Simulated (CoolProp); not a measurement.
A single-stage vapour-compression cycle with the fluid: evaporating at 305.15 K (dew point), condensing at 364.15 K (bubble point), superheat 5 K, subcooling 2 K, compressor efficiency 0.7, no pressure losses. The same conditions are run with several fluids, on thermodynamics alone (safety and materials aside).

The numbers come from the reference Helmholtz-energy equation of state of each fluid (CF3OCH3 (HFE-143m): Akasaka 2012; n-pentane: Thol 2019; dimethyl carbonate: Zhou 2011; R1336mzz(E): Akasaka 2023; R1224YDZ: Akasaka 2023; ethanol: Schroeder 2014) in CoolProp.

```json
[
 {"fluid": "CF3OCH3 (HFE-143m)", "cooling COP": "…", "pressure ratio": "…", "discharge temperature (K)": "378.0", "refrigerating effect (kJ/kg)": "80.8", "volumetric capacity (kJ/m³)": "2630"},
 {"fluid": "n-pentane", "cooling COP": "2.70", "pressure ratio": "5.47", "discharge temperature (K)": "364.2", "refrigerating effect (kJ/kg)": "227", "volumetric capacity (kJ/m³)": "581"},
 {"fluid": "dimethyl carbonate", "cooling COP": "3.07", "pressure ratio": "…", "discharge temperature (K)": "389.5", "refrigerating effect (kJ/kg)": "313", "volumetric capacity (kJ/m³)": "113"},
 {"fluid": "R1336mzz(E)", "cooling COP": "2.22", "pressure ratio": "5.00", "discharge temperature (K)": "364.7", "refrigerating effect (kJ/kg)": "69.7", "volumetric capacity (kJ/m³)": "…"},
 {"fluid": "R1224YDZ", "cooling COP": "2.54", "pressure ratio": "5.06", "discharge temperature (K)": "368.2", "refrigerating effect (kJ/kg)": "94.5", "volumetric capacity (kJ/m³)": "1100"},
 {"fluid": "ethanol", "cooling COP": "…", "pressure ratio": "14.0", "discharge temperature (K)": "455.5", "refrigerating effect (kJ/kg)": "763", "volumetric capacity (kJ/m³)": "160"}
]
```

Q: What belongs in the gaps?

A: 
- CF3OCH3 (HFE-143m), cooling COP: 2.01
- CF3OCH3 (HFE-143m), pressure ratio: 3.96
- dimethyl carbonate, pressure ratio: 10.1
- R1336mzz(E), volumetric capacity (kJ/m³): 1190
- ethanol, cooling COP: 3.13

The compression ends wet for: n-pentane.
